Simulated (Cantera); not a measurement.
An isothermal, constant-pressure homogeneous reactor starts with 0.594 % C2H6, 3.55 % O2, 95.9 % N2, equivalence ratio 0.59, at 1450 K and 1.40 bar.

Computed with Cantera and GRI-Mech 3.0 (53 species, 325 reactions). The temperature is held fixed by assumption; the heat of reaction is taken as removed at once.

x: mole fraction; the columns are a selection and need not sum to one.

```tsv
t (s)	x C2H6	x O2	x NO	x NO2	x N2O
6.00e-5	0.00486	0.0351	1.83e-10	1.12e-12	7.16e-10
0.000360	<1e-12	0.0174	2.19e-6	…	2.90e-7
0.00216	<1e-12	0.0148	3.77e-6	…	5.92e-7
0.0129	<1e-12	0.0146	3.83e-6	…	7.24e-7
0.0775	<1e-12	0.0146	3.85e-6	…	2.40e-7
0.464	<1e-12	0.0146	3.86e-6	7.53e-9	2.27e-8
2.78	<1e-12	0.0146	3.87e-6	7.54e-9	2.25e-8
16.7	<1e-12	0.0146	3.91e-6	7.63e-9	2.25e-8
100	<1e-12	0.0146	4.17e-6	8.14e-9	2.25e-8
```

Q: What belongs in the gaps?

A: 
- 0.000360, x NO2: 1.12e-9
- 0.00216, x NO2: 7.66e-9
- 0.0129, x NO2: 1.93e-8
- 0.0775, x NO2: 9.33e-9
